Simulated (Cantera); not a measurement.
A closed system holds: 1 mol CCl4, 0.47 mol H2, at 1650 K and 0.110 bar.

Equilibrium computed with Cantera from the NASA thermochemical tables; the gas is ideal and each condensed phase is pure. Candidate condensed phases: C, C6H6, C7H8, C8H18; 91 gas species. Equilibrium is a limit: real reactors are often held back by kinetics, nucleation or transport.

Base state: Cl2 0.395, HCl 0.328, Cl 0.278, C2Cl2 1.72e-5 (mole fractions); condensed: C(graphite).

Problem. What changes in the equilibrium state with this change: H2 from 0.47 to 2.9 mol?

Solution. 
```json
[
 {"species": "HCl", "before": "0.328", "after": "0.816"},
 {"species": "H2", "before": "6.43e-8", "after": "0.184"},
 {"species": "Cl", "before": "0.278", "after": "0.000409"},
 {"species": "Cl2", "before": "0.395", "after": "8.56e-7"},
 {"species": "C2Cl2", "before": "1.72e-5", "after": "<1e-9"},
 {"species": "H", "before": "6.95e-8", "after": "0.000117"},
 {"species": "C(graphite), mol", "before": "1.000", "after": "1.000"}
]
```

Problem. What changes in the equilibrium state with this change: temperature from 1650 K to 748.15 K?

Solution. 
```
species            before    after
----------------  -------  -------
Cl2                 0.395    0.605
HCl                 0.328    0.385
CCl4              1.88e-6   0.0108
Cl                  0.278  6.06e-6
C2Cl2             1.72e-5    <1e-9
C(graphite), mol    1.000    0.974
```
Gases not in the tables: chlorinated aromatics.
